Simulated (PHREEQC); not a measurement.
Part of a PHREEQC output (ion-association model, phreeqc.dat) (species under 1e-09 mol/kgw left out):

```
Initial solution 1.

-----------------------------Solution composition------------------------------

	Elements           Molality       Moles

	Cu(2)             5.000e-02   5.000e-02
	N(5)              1.000e-01   1.000e-01
	Na                1.360e-03   1.360e-03
	S(6)              6.800e-04   6.800e-04

----------------------------Description of solution----------------------------

                                       pH  =   3.747      Charge balance
                                       pe  =   4.000
    Specific Conductance (µS/cm,  80°C)  = 23055
                        Density (g/cm³)  =   0.97916
                               Volume (L)  =   1.03097
                        Activity of water  =   0.997
                 Ionic strength (mol/kgw)  =   1.504e-01
                       Mass of water (kg)  =   1.000e+00
                 Total alkalinity (eq/kg)  =   5.801e-15
                       Temperature (°C)  =  80.00
                  Electrical balance (eq)  =   7.888e-13
 Percent error, 100*(Cat-|An|)/(Cat+|An|)  =   0.00
                               Iterations  =   7
                                  Total H  = 1.110129e+02
                                  Total O  = 5.580917e+01

----------------------------Distribution of species----------------------------

                                               Log       Log       Log    mole V
   Species          Molality    Activity  Molality  Activity     Gamma  cm³/mol

   H+              2.261e-04   1.789e-04    -3.646    -3.747    -0.102      0.00
   OH-             2.038e-09   1.437e-09    -8.691    -8.843    -0.152     -3.92
   H2O             5.551e+01   9.974e-01     1.744    -0.001     0.000     18.54
Cu(2)         5.000e-02
   Cu+2            4.940e-02   1.577e-02    -1.306    -1.802    -0.496    -27.07
   CuSO4           3.704e-04   3.835e-04    -3.431    -3.416     0.015     16.92
   Cu2(OH)2+2      1.166e-04   3.399e-05    -3.933    -4.469    -0.535     (0)
   CuOH+           1.228e-06   8.791e-07    -5.911    -6.056    -0.145     (0)
   Cu(OH)2         9.890e-09   1.024e-08    -8.005    -7.990     0.015     (0)
N(5)          1.000e-01
   NO3-            1.000e-01   6.935e-02    -1.000    -1.159    -0.159     32.59
Na            1.360e-03
   Na+             1.359e-03   1.003e-03    -2.867    -2.999    -0.132      0.53
   NaSO4-          7.861e-07   5.832e-07    -6.105    -6.234    -0.130     12.94
S(6)          6.800e-04
   CuSO4           3.704e-04   3.835e-04    -3.431    -3.416     0.015     16.92
   SO4-2           3.004e-04   8.642e-05    -3.522    -4.063    -0.541     17.25
   HSO4-           8.384e-06   6.160e-06    -5.077    -5.210    -0.134     41.81
   NaSO4-          7.861e-07   5.832e-07    -6.105    -6.234    -0.130     12.94

------------------------------Saturation indices-------------------------------

  Phase               SI** log IAP   log K(353 K,   1 atm)

  H2(g)           -15.72    -18.85   -3.13  H2
  H2O(g)           -0.33     -0.00    0.33  H2O
  O2(g)           -36.60    -39.71   -3.11  O2

**For a gas, SI = log10(fugacity). Fugacity = pressure * phi / 1 atm.
  For ideal gases, phi = 1.
```

What share of the S does its main species hold, and what mean charge does dissolved S carry?

CuSO4 holds 54 % of the S; over all its species the charge per S is -0.90.

Precipitation was switched off in this run. Away from 25 °C the constants follow the database's enthalpies or fits; those with neither stay at their 25 °C values. Rows of some solids may be left out of the saturation table. The pe isn't typed and stays at its default of 4, so the indices of metals, sulfur and redox gases mean little. Solids whose constants lack an enthalpy keep their 25 °C log K in the table.
